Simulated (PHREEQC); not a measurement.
Predominance of As at 25 °C: total As 0.005 mol/kgw, Br 0.0057, in an inert sodium salt; pH is set by adding NaOH or an inert acid, and the ionic strength runs from 0.13 to 0.30 mol/kgw over the map. No CO2 enters from the air. The second axis is pe, inside the stability field of water, with full redox equilibrium. Only these solids could form: Arsenolite, As_native.  Each point names the form that holds most of the As.

Model: ion-association model, wateq4f.dat, run in PHREEQC.

### Question
At pe = -8, how does the predominant form change with pH (grid from 9 to 13, step 1)?

### Answer
As_native (solid) at pH 9 to 10; H2AsO3- at pH 11; AsO4-3 at pH 12 to 13.

### Question
At pe = -11, how does the predominant form change with pH (grid from 12 to 13, step 1)?

### Answer
As_native (solid) at pH 12; H2AsO3- at pH 13.

Phases and species missing from the database can't appear, and slow reactions may keep a real system off this map.  Bromine and chlorine redox is not in the database.
